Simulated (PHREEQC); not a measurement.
0.98 g of hydrous ferric oxide (600 m²/g; 0.2 weak and 0.005 strong sites per Fe, Dzombak-Morel constants, diffuse double layer) in 1 kg of water with 0.3 mol/kgw of an inert sodium salt and 6.8e-06 mol PbCl2, 7.8e-06 mol CdCl2 and 0.0021 mol SrCl2, at 25 °C; the pH is set by adding NaOH or the inert anion's acid. O2 is buffered at 0.21 atm. No CO2 enters from the air. Precipitation was switched off in this run.

Model: ion-association model, wateq4f.dat, run in PHREEQC.

```csv
pH,Pb sorbed (%),Cd sorbed (%),Sr sorbed (%),surface charge σ (C/m²),surface potential ψ (mV)
3,3.3,0.0,0.0,0.368,125
3.38,16.2,0.0,0.0,0.365,125
3.75,50.0,0.0,0.0,0.358,124
4.12,83.5,0.0,0.0,0.344,122
4.5,96.4,0.2,0.0,0.319,118
4.88,99.3,0.8,0.0,0.283,112
5.25,99.8,3.8,0.0,?,104
5.62,100.0,14.9,0.0,?,94
6,100.0,42.6,0.1,0.156,83
6.38,100.0,74.2,0.3,0.118,70
6.75,100.0,90.3,0.7,0.088,57
7.12,100.0,95.9,1.2,0.062,43
7.5,100.0,97.9,1.8,0.038,29
7.88,100.0,98.9,2.5,0.017,14
8.25,100.0,99.5,4.3,?,-1
8.62,100.0,99.8,?,-0.015,-12
9,100.0,99.9,18.0,-0.025,-20
```

Question: Complete the blanks.

Answer: 
- 5.25, surface charge σ (C/m²): 0.241
- 5.62, surface charge σ (C/m²): 0.198
- 8.25, surface charge σ (C/m²): -0.001
- 8.62, Sr sorbed (%): 9.1

The oxide is taken as insoluble; below pH 4 it would dissolve.
